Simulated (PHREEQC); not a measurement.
PHREEQC input (ion-association model, wateq4f.dat):

```
SOLUTION_MASTER_SPECIES
  Tma  Tma+  0  Tma  74.145  # tetramethylammonium, taken as a free cation
SOLUTION_SPECIES
  Tma+ = Tma+
    -log_k 0
    -gamma 4.0 0
SOLUTION 1
  temp 25
  units mol/kgw
  pH 7 charge
  F 0.38025
  Tma 0.00025
  Si 5.3e-05
  Cl 0.026
END
```

Output (species under 1e-10 mol/kgw left out):

```
Initial solution 1.

-----------------------------Solution composition------------------------------

	Elements           Molality       Moles

	Cl                2.600e-02   2.600e-02
	F                 3.802e-01   3.802e-01
	Si                5.300e-05   5.300e-05
	Tma               2.500e-04   2.500e-04

----------------------------Description of solution----------------------------

                                       pH  =   1.524      Charge balance
                                       pe  =   4.000
                        Activity of water  =   0.994
                 Ionic strength (mol/kgw)  =   3.476e-02
                       Mass of water (kg)  =   1.000e+00
                 Total alkalinity (eq/kg)  =  -4.060e-01
                       Temperature (°C)  =  25.00
                  Electrical balance (eq)  =   7.047e-19
 Percent error, 100*(Cat-|An|)/(Cat+|An|)  =   0.00
                               Iterations  =  14
                                  Total H  = 1.114182e+02
                                  Total O  = 5.550622e+01

----------------------------Distribution of species----------------------------

                                               Log       Log       Log    mole V
   Species          Molality    Activity  Molality  Activity     Gamma  cm³/mol

   H+              3.446e-02   2.992e-02    -1.463    -1.524    -0.061      0.00
   H2O             5.551e+01   9.941e-01     1.744    -0.003     0.000     18.07
Cl            2.600e-02
   Cl-             2.600e-02   2.174e-02    -1.585    -1.663    -0.078     (0)
F             3.802e-01
   HF              1.860e-01   1.875e-01    -0.731    -0.727     0.003     (0)
   H2F2            9.087e-02   9.160e-02    -1.042    -1.038     0.003     (0)
   F-              5.003e-03   4.178e-03    -2.301    -2.379    -0.078     (0)
   HF2-            3.599e-03   3.005e-03    -2.444    -2.522    -0.078     (0)
   SiF6-2          5.300e-05   2.711e-05    -4.276    -4.567    -0.291     (0)
Si            5.300e-05
   SiF6-2          5.300e-05   2.711e-05    -4.276    -4.567    -0.291     (0)
Tma           2.500e-04
   Tma+            2.500e-04   2.097e-04    -3.602    -3.678    -0.076     (0)

------------------------------Saturation indices-------------------------------

  Phase               SI** log IAP   log K(298 K,   1 atm)

  Chalcedony      -10.83    -14.38   -3.55  SiO2
  Cristobalite    -10.79    -14.38   -3.59  SiO2
  H2(g)           -11.05    -14.20   -3.15  H2
  H2O(g)           -1.51     -0.00    1.51  H2O
  O2(g)           -61.10    -63.99   -2.89  O2
  Quartz          -10.40    -14.38   -3.98  SiO2
  Silicagel       -11.36    -14.38   -3.02  SiO2
  SiO2(a)         -11.67    -14.38   -2.71  SiO2

**For a gas, SI = log10(fugacity). Fugacity = pressure * phi / 1 atm.
  For ideal gases, phi = 1.
```

Precipitation was switched off in this run. Complexes and solids missing from the database can't appear. (CH3)4N+ isn't in the database: it is added as a free cation with an ion size of 4 Å. wateq4f.dat counts part of the HF as a dimer, H2F2, which phreeqc.dat doesn't know; its constant is uncertain. SiF6-2 is the database's only silicon fluoride. Rows of some solids may be left out of the saturation table. The pe isn't typed and stays at its default of 4, so the indices of metals, sulfur and redox gases mean little.
